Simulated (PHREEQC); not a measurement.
PHREEQC input (ion-association model, wateq4f.dat):

```
SOLUTION 1
  temp 45
  units mol/kgw
  pH 7 charge
  N(5) 0.34
  Ni 0.17
  K 0.0024
  S(6) 0.00054
END
```

Output (species under 1e-08 mol/kgw left out):

```
Initial solution 1.

-----------------------------Solution composition------------------------------

	Elements           Molality       Moles

	K                 2.400e-03   2.400e-03
	N(5)              3.400e-01   3.400e-01
	Ni                1.700e-01   1.700e-01
	S(6)              5.400e-04   5.400e-04

----------------------------Description of solution----------------------------

                                       pH  =   7.599      Charge balance
                                       pe  =   4.000
                        Activity of water  =   0.991
                 Ionic strength (mol/kgw)  =   5.089e-01
                       Mass of water (kg)  =   1.000e+00
                 Total alkalinity (eq/kg)  =   1.320e-03
                       Temperature (°C)  =  45.00
                  Electrical balance (eq)  =   4.532e-10
 Percent error, 100*(Cat-|An|)/(Cat+|An|)  =   0.00
                               Iterations  =   6
                                  Total H  = 1.110138e+02
                                  Total O  = 5.652970e+01

----------------------------Distribution of species----------------------------

                                               Log       Log       Log    mole V
   Species          Molality    Activity  Molality  Activity     Gamma  cm³/mol

   OH-             2.491e-06   1.549e-06    -5.604    -5.810    -0.206     (0)
   H+              3.320e-08   2.515e-08    -7.479    -7.599    -0.121      0.00
   H2O             5.551e+01   9.913e-01     1.744    -0.004     0.000     18.19
K             2.400e-03
   K+              2.399e-03   1.518e-03    -2.620    -2.819    -0.199     (0)
   KSO4-           7.979e-07   5.448e-07    -6.098    -6.264    -0.166     (0)
N(5)          3.400e-01
   NO3-            3.400e-01   2.045e-01    -0.469    -0.689    -0.221     (0)
Ni            1.700e-01
   Ni+2            1.683e-01   4.656e-02    -0.774    -1.332    -0.558     (0)
   NiOH+           1.305e-03   9.461e-04    -2.885    -3.024    -0.140     (0)
   NiSO4           3.494e-04   3.929e-04    -3.457    -3.406     0.051     (0)
   Ni(OH)2         6.434e-06   7.233e-06    -5.192    -5.141     0.051     (0)
S(6)          5.400e-04
   NiSO4           3.494e-04   3.929e-04    -3.457    -3.406     0.051     (0)
   SO4-2           1.898e-04   3.683e-05    -3.722    -4.434    -0.712     (0)
   KSO4-           7.979e-07   5.448e-07    -6.098    -6.264    -0.166     (0)

------------------------------Saturation indices-------------------------------

  Phase               SI** log IAP   log K(318 K,   1 atm)

  Bunsenite         2.52     13.86   11.35  NiO
  H2(g)           -23.20    -26.43   -3.23  H2
  H2O(g)           -1.03     -0.00    1.03  H2O
  Morenosite       -3.57     -5.79   -2.22  NiSO4:7H2O
  Ni(OH)2           1.66     13.86   12.20  Ni(OH)2
  Ni4(OH)6SO4       3.81     35.81   32.00  Ni4(OH)6SO4
  O2(g)           -30.47    -33.48   -3.01  O2
  Retgersite       -3.80     -5.79   -1.99  NiSO4:6H2O

**For a gas, SI = log10(fugacity). Fugacity = pressure * phi / 1 atm.
  For ideal gases, phi = 1.
```

No solid was allowed to form. Species that the database lacks are ignored. In wateq4f.dat the enthalpy of Ni(OH)2 has the wrong sign, so its saturation index can't be trusted away from 25 °C. Constants without temperature data keep their 25 °C values here. Rows of some solids may be left out of the saturation table. The pe isn't typed and stays at its default of 4, so the indices of metals, sulfur and redox gases mean little. Solids whose constants lack an enthalpy keep their 25 °C log K in the table.
